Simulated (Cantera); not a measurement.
Standard-state values (1 bar) from the NASA 1993 polynomials, evaluated with Cantera. Values are per mole of reaction as written; species without (g) are pure solids or liquids, kept so even where they would boil at 1 bar.

Question: Between 2200 and 2325 K, where is each reaction favourable under standard conditions?
- 3 SrO + 3 F2(g) = O3(g) + 3 SrF2

Answer: 
- 3 SrO + 3 F2(g) = O3(g) + 3 SrF2: ΔG° is -1219 kJ at 2200 K and -1202 kJ at 2325 K; it stays negative (K > 1). ΔH° is -1503 kJ and ΔS° -129 J/K at 2325 K.
